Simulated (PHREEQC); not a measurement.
PHREEQC input (Pitzer model, pitzer.dat):

```
SOLUTION 1
  temp 20
  units mol/kgw
  pH 7 charge
  Cl 1.48
  Ca 0.63
  Sr 0.11
  Si 3.1e-05
END
```

Output (species under 1e-10 mol/kgw left out):

```
Initial solution 1.

-----------------------------Solution composition------------------------------

	Elements           Molality       Moles

	Ca                6.300e-01   6.300e-01
	Cl                1.480e+00   1.480e+00
	Si                3.100e-05   3.100e-05
	Sr                1.100e-01   1.100e-01

----------------------------Description of solution----------------------------

                                       pH  =   6.553      Charge balance
                                       pe  =   4.000
    Specific Conductance (µS/cm,  20°C)  = 72503
                        Density (g/cm³)  =   1.06774
                               Volume (L)  =   1.01838
                        Activity of water  =   0.962
                 Ionic strength (mol/kgw)  =   2.220e+00
                       Mass of water (kg)  =   1.000e+00
                 Total alkalinity (eq/kg)  =   5.276e-16
                       Temperature (°C)  =  20.00
                  Electrical balance (eq)  =  -5.327e-12
 Percent error, 100*(Cat-|An|)/(Cat+|An|)  =  -0.00
                               Iterations  =  11
                         Gamma iterations  =   5
                      Osmotic coefficient  =   0.97261
                         Density of water  =   0.99820
                                  Total H  = 1.110126e+02
                                  Total O  = 5.550634e+01

----------------------------Distribution of species----------------------------

                                                    MacInnes  MacInnes
                                MacInnes       Log       Log       Log    mole V
   Species          Molality    Activity  Molality  Activity     Gamma  cm³/mol

   H+              2.405e-07   2.799e-07    -6.619    -6.553     0.066      0.00
   OH-             1.626e-07   2.353e-08    -6.789    -7.628    -0.840     -0.60
   H2O             5.551e+01   9.618e-01     1.744    -0.017     0.000     18.05
Ca            6.300e-01
   Ca+2            6.300e-01   1.964e-01    -0.201    -0.707    -0.506    -16.03
Cl            1.480e+00
   Cl-             1.480e+00   8.393e-01     0.170    -0.076    -0.246     19.17
Si            3.100e-05
   H4SiO4          3.092e-05   4.174e-05    -4.510    -4.379     0.130     52.53
   H3SiO4-         7.791e-08   1.837e-08    -7.108    -7.736    -0.627     29.15
Sr            1.100e-01
   Sr+2            1.100e-01   3.263e-02    -0.959    -1.486    -0.528    -15.43

------------------------------Saturation indices-------------------------------

  Phase               SI** log IAP   log K(293 K,   1 atm)

  Chalcedony       -0.74     -4.35   -3.61  SiO2
  H2O(g)           -1.65     -0.02    1.63  H2O
  Portlandite     -10.77    -15.96   -5.19  Ca(OH)2
  Quartz           -0.29     -4.35   -4.05  SiO2
  SiO2(a)          -1.64     -4.35   -2.71  SiO2

**For a gas, SI = log10(fugacity). Fugacity = pressure * phi / 1 atm.
  For ideal gases, phi = 1.
```

This is a speciation only: nothing precipitates in the calculation. In brines, pH and single-ion activities rest on the MacInnes convention. Rows of some solids may be left out of the saturation table. The pe isn't typed and stays at its default of 4, so the indices of metals, sulfur and redox gases mean little.
